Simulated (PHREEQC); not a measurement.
PHREEQC input (ion-association model, wateq4f.dat):

```
SOLUTION 1
  temp 20
  units mmol/kgw
  pH 7 charge
  B 63.5
  F 240.4
  Cu(2) 28
END
```

Output (species under 1e-12 mol/kgw left out):

```
Initial solution 1.

-----------------------------Solution composition------------------------------

	Elements           Molality       Moles

	B                 6.350e-02   6.350e-02
	Cu(2)             2.800e-02   2.800e-02
	F                 2.404e-01   2.404e-01

----------------------------Description of solution----------------------------

                                       pH  =   2.374      Charge balance
                                       pe  =   4.000
                        Activity of water  =   0.998
                 Ionic strength (mol/kgw)  =   8.862e-02
                       Mass of water (kg)  =   1.000e+00
                 Total alkalinity (eq/kg)  =  -1.844e-01
                       Temperature (°C)  =  20.00
                  Electrical balance (eq)  =   1.303e-10
 Percent error, 100*(Cat-|An|)/(Cat+|An|)  =   0.00
                               Iterations  =  10
                                  Total H  = 1.110395e+02
                                  Total O  = 5.552279e+01

----------------------------Distribution of species----------------------------

                                               Log       Log       Log    mole V
   Species          Molality    Activity  Molality  Activity     Gamma  cm³/mol

   H+              5.082e-03   4.225e-03    -2.294    -2.374    -0.080      0.00
   OH-             2.077e-12   1.604e-12   -11.683   -11.795    -0.112     (0)
   H2O             5.551e+01   9.982e-01     1.744    -0.001     0.000     18.05
B             6.350e-02
   BF4-            5.540e-02   4.192e-02    -1.256    -1.378    -0.121     (0)
   H3BO3           3.858e-03   3.938e-03    -2.414    -2.405     0.009     (0)
   BF3OH-          3.491e-03   2.642e-03    -2.457    -2.578    -0.121     (0)
   BF2(OH)2-       7.496e-04   5.672e-04    -3.125    -3.246    -0.121     (0)
   BF(OH)3-        1.796e-06   1.359e-06    -5.746    -5.867    -0.121     (0)
   H2BO3-          6.458e-10   4.887e-10    -9.190    -9.311    -0.121     (0)
Cu(2)         2.800e-02
   Cu+2            2.777e-02   1.158e-02    -1.556    -1.936    -0.380     (0)
   CuF+            2.328e-04   1.839e-04    -3.633    -3.736    -0.103     (0)
   CuOH+           3.510e-08   2.735e-08    -7.455    -7.563    -0.108     (0)
   Cu2(OH)2+2      5.083e-10   1.976e-10    -9.294    -9.704    -0.410     (0)
   Cu(OH)2         1.323e-11   1.350e-11   -10.878   -10.870     0.009     (0)
F             2.404e-01
   BF4-            5.540e-02   4.192e-02    -1.256    -1.378    -0.121     (0)
   HF              5.193e-03   5.300e-03    -2.285    -2.276     0.009     (0)
   BF3OH-          3.491e-03   2.642e-03    -2.457    -2.578    -0.121     (0)
   F-              1.184e-03   9.143e-04    -2.927    -3.039    -0.112     (0)
   BF2(OH)2-       7.496e-04   5.672e-04    -3.125    -3.246    -0.121     (0)
   CuF+            2.328e-04   1.839e-04    -3.633    -3.736    -0.103     (0)
   H2F2            8.571e-05   8.747e-05    -4.067    -4.058     0.009     (0)
   HF2-            2.309e-05   1.783e-05    -4.637    -4.749    -0.112     (0)
   BF(OH)3-        1.796e-06   1.359e-06    -5.746    -5.867    -0.121     (0)

------------------------------Saturation indices-------------------------------

  Phase               SI** log IAP   log K(293 K,   1 atm)

  Cu(OH)2          -6.02      2.81    8.83  Cu(OH)2
  CuF2             -7.56     -8.01   -0.45  CuF2
  CuF2:2H2O        -3.51     -8.02   -4.50  CuF2:2H2O
  H2(g)           -12.75    -15.88   -3.13  H2
  H2O(g)           -1.64     -0.00    1.64  H2O
  O2(g)           -59.42    -62.27   -2.85  O2
  Tenorite         -5.00      2.81    7.81  CuO

**For a gas, SI = log10(fugacity). Fugacity = pressure * phi / 1 atm.
  For ideal gases, phi = 1.
```

This is a speciation only: nothing precipitates in the calculation. Real BF4- forms and hydrolyses slowly; the run takes it at equilibrium. Rows of some solids may be left out of the saturation table. The pe isn't typed and stays at its default of 4, so the indices of metals, sulfur and redox gases mean little.
